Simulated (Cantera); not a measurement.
A closed system holds: 1 mol C2F6, 0.71 mol H2, at 2398 K and 0.270 bar.

Cantera equilibrium calculation (NASA polynomials, part measured and part estimated; ideal gas, pure solids and liquids). Candidate condensed phases: C, C6H6, C7H8, C8H18; 95 gas species. The feed counts by its element totals alone. The tables' values for C2F4 are old estimates; treat these amounts as uncertain. Gases not in the tables: C2F6 and larger saturated fluorocarbons. Rates play no part.

Base state: HF 0.481, CF4 0.277, CF2 0.174, F 0.0519, CF3 0.0144, CF 0.00122, C2F4 2.61e-5, CHF3 2.20e-5 (mole fractions); condensed: C(graphite).

What changes in the equilibrium state with this change: H2 from 0.71 to 1.2 mol?


| species | before | after |
|---|---|---|
| HF | 0.481 | 0.652 |
| CF4 | 0.277 | 0.160 |
| CF2 | 0.174 | 0.132 |
| CF3 | 0.0144 | 0.00952 |
| F | 0.0519 | 0.0452 |
| C2F4 | 2.61e-5 | 1.51e-5 |
| H | 1.35e-5 | 2.10e-5 |
| C2F2 | 1.15e-5 | 8.76e-6 |
| CF | 0.00122 | 0.00106 |
| CHF3 | 2.20e-5 | 2.27e-5 |
| C(graphite), mol | 0.624 | 0.887 |
